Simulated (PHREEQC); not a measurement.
Model water analysis in mmol/kgw, 35 °C, pH 6.45, pe -1.5: Na 32.7; K 5.33; Ca 23.7; Mg 10.1; Cl 106; S(6) 0.43; Alkalinity (meq/kgw) 0.353; Sr 1.29; F 0.0254; Fe(2) 0.886.

Valence states are taken as typed.

Equilibrium calculation in PHREEQC: ion-association model, wateq4f.dat.

Each row changes one thing in this solution. Precipitation was switched off in this run.

```tsv
case	Fe+2 (mol/kgw)	HCO3- (mol/kgw)	SO4-2 (mol/kgw)	CO2 (mol/kgw)	CaSO4 (mol/kgw)	MgSO4 (mol/kgw)	SI of Siderite (FeCO3)	SI of Celestite (SrSO4)
as made	0.000830	0.000289	0.000213	0.000155	0.000118	7.31e-5	-0.04	-0.85
F from 0.0254 to 0.0762 mmol/kgw	0.000830	0.000289	0.000213	0.000155	0.000118	7.31e-5	-0.04	-0.85
pH from 6.45 to 6.75 at the same alkalinity	0.000830	0.000286	0.000213	7.70e-5	0.000118	7.31e-5	+0.25	-0.85
all concentrations times 4 at the same typed pH	?	0.000869	0.000649	0.000380	?	?	?	-0.15
pH from 6.45 to 6.15 at the same alkalinity	0.000831	0.000291	0.000213	?	0.000118	7.31e-5	-0.34	-0.85
```

Question: Some entries are withheld; supply them.

Answer: 
- all concentrations times 4 at the same typed pH, Fe+2 (mol/kgw): 0.00307
- all concentrations times 4 at the same typed pH, CaSO4 (mol/kgw): 0.000550
- all concentrations times 4 at the same typed pH, MgSO4 (mol/kgw): 0.000366
- all concentrations times 4 at the same typed pH, SI of Siderite (FeCO3): +0.78
- pH from 6.45 to 6.15 at the same alkalinity, CO2 (mol/kgw): 0.000311

Some of these states are supersaturated (in Siderite, for instance). Fluoro complexes past AlF4- and FeF3 are missing from the database.
